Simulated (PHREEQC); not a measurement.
Part of a PHREEQC output (ion-association model, phreeqc.dat) (species under 1e-09 mol/kgw left out):

```
Initial solution 1.

-----------------------------Solution composition------------------------------

	Elements           Molality       Moles

	Cl                2.700e-04   2.700e-04
	Na                5.003e-01   5.003e-01
	P                 2.500e-01   2.500e-01

----------------------------Description of solution----------------------------

                                       pH  =   8.952      Charge balance
                                       pe  =   4.000
    Specific Conductance (µS/cm,  25°C)  = 25767
                        Density (g/cm³)  =   1.02735
                               Volume (L)  =   1.00794
                        Activity of water  =   0.988
                 Ionic strength (mol/kgw)  =   6.739e-01
                       Mass of water (kg)  =   1.000e+00
                 Total alkalinity (eq/kg)  =   2.500e-01
                       Temperature (°C)  =  25.00
                  Electrical balance (eq)  =  -1.241e-09
 Percent error, 100*(Cat-|An|)/(Cat+|An|)  =  -0.00
                               Iterations  =   8
                                  Total H  = 1.112625e+02
                                  Total O  = 5.650623e+01

----------------------------Distribution of species----------------------------

                                               Log       Log       Log    mole V
   Species          Molality    Activity  Molality  Activity     Gamma  cm³/mol

   OH-             1.471e-05   8.960e-06    -4.832    -5.048    -0.215     -2.63
   H+              1.479e-09   1.116e-09    -8.830    -8.952    -0.122      0.00
   H2O             5.551e+01   9.879e-01     1.744    -0.005     0.000     18.07
Cl            2.700e-04
   Cl-             2.700e-04   1.703e-04    -3.569    -3.769    -0.200     18.79
Na            5.003e-01
   Na+             4.616e-01   3.312e-01    -0.336    -0.480    -0.144     -0.50
   NaHPO4-         3.871e-02   2.615e-02    -1.412    -1.583    -0.170     81.41
P             2.500e-01
   HPO4-2          2.091e-01   4.048e-02    -0.680    -1.393    -0.713      9.69
   NaHPO4-         3.871e-02   2.615e-02    -1.412    -1.583    -0.170     81.41
   H2PO4-          1.077e-03   7.277e-04    -2.968    -3.138    -0.170     34.72
   PO4-3           1.063e-03   1.635e-05    -2.974    -4.786    -1.813    -17.20

------------------------------Saturation indices-------------------------------

  Phase               SI** log IAP   log K(298 K,   1 atm)

  H2(g)           -25.95    -29.05   -3.10  H2
  H2O(g)           -1.51     -0.01    1.50  H2O
  Halite           -5.82     -4.25    1.57  NaCl
  O2(g)           -31.39    -34.28   -2.89  O2

**For a gas, SI = log10(fugacity). Fugacity = pressure * phi / 1 atm.
  For ideal gases, phi = 1.
```

Problem. What share of the Na does its main species hold, and what mean charge does dissolved Na carry?

Solution. Na+ holds 92 % of the Na; over all its species the charge per Na is 0.85.

Precipitation was switched off in this run. Rows of some solids may be left out of the saturation table. The pe isn't typed and stays at its default of 4, so the indices of metals, sulfur and redox gases mean little. The printed conductance leaves out ions that have no diffusion coefficient in the database.
